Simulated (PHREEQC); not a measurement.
AlCl3 is added in steps, without added water, to 1 kg of water holding 0.00025 mol/kgw Ca(HCO3)2, at 75 °C. Oxygen is held at 0.21 atm. No CO2 enters from the air. Only these solids could form: Calcite, Al(OH)3(a).

Base run: PHREEQC, ion-association model, phreeqc.dat. Each further column changes one thing. The table gives HCO3- (mol/kgw).

| AlCl3 added (mol) | base | database wateq4f.dat | all activity coefficients set to 1 | metal-ligand complexes left out | Davies equation for every ion |
|---|---|---|---|---|---|
| 0 | 0.000476 | 0.000476 | 0.000475 | 0.000482 | 0.000476 |
| 5e-05 | 0.000301 | 0.000346 | 0.000301 | 0.000302 | 0.000301 |
| 0.0001 | 0.000155 | 0.000199 | 0.000155 | 0.000155 | 0.000155 |
| 0.000125 | 0.000105 | 0.000126 | 0.000104 | 0.000105 | 0.000105 |
| 0.000175 | 2.41e-5 | 7.82e-6 | 2.29e-5 | 2.41e-5 | 2.41e-5 |
| 0.000225 | 8.82e-6 | 1.57e-6 | 8.06e-6 | 8.82e-6 | 8.84e-6 |
| 0.000275 | 5.83e-6 | 9.35e-7 | 5.23e-6 | 5.84e-6 | 5.85e-6 |
| 0.000325 | 4.62e-6 | 7.07e-7 | 4.06e-6 | 4.62e-6 | 4.63e-6 |
| 0.000375 | 3.42e-6 | 5.90e-7 | 2.86e-6 | 3.42e-6 | 3.45e-6 |
| 0.0004 | 3.04e-6 | 5.51e-7 | 2.52e-6 | 3.04e-6 | 3.07e-6 |
| 0.00045 | 2.53e-6 | 4.93e-7 | 2.06e-6 | 2.53e-6 | 2.56e-6 |
| 0.0005 | 2.20e-6 | 4.52e-7 | 1.77e-6 | 2.20e-6 | 2.23e-6 |

Constants without temperature data keep their 25 °C values here. phreeqc.dat and wateq4f.dat share most of their constants, so their agreement is no independent check. Solids allowed in the column 'database wateq4f.dat': Calcite, Portlandite, Boehmite.
